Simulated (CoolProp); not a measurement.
A single-stage vapour-compression cycle with the fluid: evaporating at 294.15 K (dew point), condensing at 318.15 K (bubble point), superheat 8 K, subcooling 0 K, compressor efficiency 0.75, no pressure losses. The same conditions are run with several fluids, on thermodynamics alone (safety and materials aside).

Computed with CoolProp (reference Helmholtz-energy equation of state of each fluid (isohexane: Lemmon 2006; R236EA: Rui 2013; R1234yf: Lemmon 2022; R22: Kamei 1995; neopentane: Lemmon 2006; 1-butene: Lemmon 2005)).

Rank isohexane, R236EA, R1234yf, R22, neopentane, 1-butene by cooling COP, highest first.

isohexane (8.46), 1-butene (8.30), neopentane (8.24), R236EA (8.18), R22 (7.79), R1234yf (7.70)

```csv
fluid,pressure ratio,discharge temperature (K),refrigerating effect (kJ/kg),volumetric capacity (kJ/m³)
isohexane,2.55,324.4,309,257
R236EA,2.20,324.7,134,1540
R1234yf,1.89,327.3,122,3940
R22,1.85,341.6,162,6120
neopentane,2.06,323.3,264,1210
1-butene,1.99,330.8,321,2030
```
